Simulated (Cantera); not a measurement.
An adiabatic, constant-volume homogeneous reactor starts with 2.12 % C2H4, 20.6 % O2, 77.3 % N2, at 1523 K and 1.80 bar.

Detailed kinetics in Cantera: GRI-Mech 3.0 (53 species, 325 reactions). GRI-Mech 3.0 was tuned for natural gas; its chemistry of ethylene as a main component is partial and can be far from experiment.

One state of this run: T (K) = 2402; P (bar) = 2.85; x C2H4 = <1e-12; x O2 = 0.137; x CH3 = <1e-12; x CH2CO = <1e-12; x H2O2 = 1.41e-7. x: mole fraction; the columns are a selection and need not sum to one.

### Question
Which value of t (s) does it belong to?
A) 8.23e-6
B) 3.00e-6
C) 0.00967
D) 2.26e-5

### Answer
C, 0.00967
